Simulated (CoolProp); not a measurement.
A single-stage vapour-compression cycle with the fluid: evaporating at 325.15 K (dew point), condensing at 351.15 K (bubble point), superheat 2 K, subcooling 5 K, compressor efficiency 0.85, no pressure losses. The same conditions are run with several fluids, on thermodynamics alone (safety and materials aside).

Model: reference Helmholtz-energy equation of state of each fluid (R1224YDZ: Akasaka 2023; isopentane: Lemmon 2006; isobutene: Lemmon 2005; carbonyl sulfide: Lemmon 2006; propyne: Polt 1992; R141b: Lemmon 2006), in CoolProp. The equations of Platzer and Polt are older, rougher fits.

Problem. Rank R1224YDZ, isopentane, isobutene, carbonyl sulfide, propyne, R141b by cooling COP, highest first.

Solution. R141b (9.97), isopentane (9.72), R1224YDZ (9.57), isobutene (9.43), propyne (9.35), carbonyl sulfide (8.53)

```tsv
fluid	pressure ratio	discharge temperature (K)	refrigerating effect (kJ/kg)	volumetric capacity (kJ/m³)
R1224YDZ	2.00	351.2	126	2700
isopentane	2.00	351.1	275	1710
isobutene	1.83	352.4	275	4250
carbonyl sulfide	1.66	370.8	179	12400
propyne	1.80	362.3	368	7820
R141b	2.06	354.6	189	1680
```

The compression ends wet for: R1224YDZ; isopentane.
